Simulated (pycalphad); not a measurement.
An equivalent pycalphad script:

```python
from pycalphad import Database, equilibrium, calculate, variables as v
import numpy as np
db = Database('COST507.tdb')
comps = ['MG', 'SI', 'CU', 'VA']
phases = ['BCC_A2', 'CU19SI6_ETA', 'CU33SI7_DELTA', 'CU4SI_EPSILON', 'CU56SI11_GAMMA', 'CUMG2', 'CUMGSI_SIGMA', 'CUMGSI_TAU', 'DIAMOND_A4', 'FCC_A1', 'HCP_A3', 'LAVES_C15', 'LIQUID', 'MG2SI']
eq = equilibrium(db, comps, phases, {v.X('SI'): 0.0474, v.X('CU'): 0.0026, v.T: np.arange(1650, 349, -40), v.P: 101325, v.N: 1}, output=['HM', 'SM'])
```

All values are pycalphad results on the COST 507 light-alloy database (1999) (1 atm), not direct measurements. No gas phase is included, though pure Mg would boil below 1650 K. The database dates from 1999; later assessments differ in places, in temperatures and in the compounds included. Amounts are mole fractions of atoms. Diffusion is slow at the low end, where real alloys seldom reach equilibrium.

Results at three of the temperatures:

```
T = 1490.00 K, P = 101325 Pa, N = 1 mol of atoms
G = -90570 J/mol, H = 44550 J/mol, S = 90.68 J/(mol K)  (SER reference)
chemical potentials (J/mol): Mg -88633, Si -124341, Cu -182436
phase             fraction      x(Mg)      x(Si)      x(Cu)
LIQUID              1.0000     0.9500     0.0474     0.0026
```

```
T = 770.00 K, P = 101325 Pa, N = 1 mol of atoms
G = -34241 J/mol, H = 9755 J/mol, S = 57.14 J/(mol K)  (SER reference)
chemical potentials (J/mol): Mg -31993, Si -77840, Cu -60876
phase             fraction      x(Mg)      x(Si)      x(Cu)
HCP_A3              0.8435     0.9996   1.91e-06   0.000428
MG2SI               0.1415     0.6667     0.3333       none
LIQUID              0.0149     0.8351     0.0150     0.1498
```

```
T = 490.00 K, P = 101325 Pa, N = 1 mol of atoms
G = -19962 J/mol, H = 1744 J/mol, S = 44.30 J/(mol K)  (SER reference)
chemical potentials (J/mol): Mg -17331, Si -71315, Cu -45242
phase             fraction      x(Mg)      x(Si)      x(Cu)
HCP_A3              0.8500     1.0000   1.13e-10   5.38e-06
MG2SI               0.1422     0.6667     0.3333       none
CUMG2               0.0078     0.6667       none     0.3333
```

Changes of the phase set, refined by bisection:

```csv
T (K),phases above,phases below
1050.4,liquid,liquid + MG2SI
909.6,liquid + MG2SI,hcp + liquid + MG2SI
751.5,hcp + liquid + MG2SI,CUMG2 + hcp + MG2SI
```

Database names, with the compositions (at.%) that they take in these runs: MG2SI: Mg 67 Si 33; CUMG2: Mg 67 Cu 33. HCP_A3 is hcp. An entry "none" or "no" means that the model of the phase leaves that element out.
